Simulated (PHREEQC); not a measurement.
0.92 mol of Pyrite (FeS2) reacts with 1 kg of water holding 0.00042 mol NaHCO3 at 25 °C by the database's rate law, with log area -0.1 (m² per mol), exponents 0.67, 0.5 (O2) and -0.11 (H+). O2 is buffered at 0.21 atm. CO2 from the air is kept out. Solids allowed: Hematite. Others were left out.

The numbers come from PHREEQC with the ion-association model, phreeqc.dat.

| time (s) | pH | dissolved Fe (mol/kgw) | dissolved S (mol/kgw) |
|---|---|---|---|
| 1880000 | 2.98 | 2.03e-10 | 0.000787 |
| 3750000 | 2.70 | 1.41e-9 | 0.00137 |
| 5620000 | 2.54 | 4.62e-9 | 0.00193 |
| 7500000 | 2.43 | 1.08e-8 | 0.00247 |
| 9380000 | 2.35 | 2.10e-8 | 0.00299 |
| 1.12e7 | 2.29 | 3.60e-8 | 0.00351 |
| 1.31e7 | 2.23 | 5.66e-8 | 0.00401 |
| 1.50e7 | 2.18 | 8.38e-8 | 0.00452 |
| 1.69e7 | 2.14 | 1.18e-7 | 0.00501 |
| 1.88e7 | 2.11 | 1.61e-7 | 0.00550 |
| 2.06e7 | 2.07 | 2.12e-7 | 0.00598 |
| 2.25e7 | 2.04 | 2.73e-7 | 0.00646 |
| 2.44e7 | 2.02 | 3.44e-7 | 0.00694 |
| 2.62e7 | 1.99 | 4.25e-7 | 0.00741 |
| 2.81e7 | 1.97 | 5.18e-7 | 0.00788 |
| 3.00e7 | 1.95 | 6.23e-7 | 0.00835 |

Hematite from the start (pH 2.98).
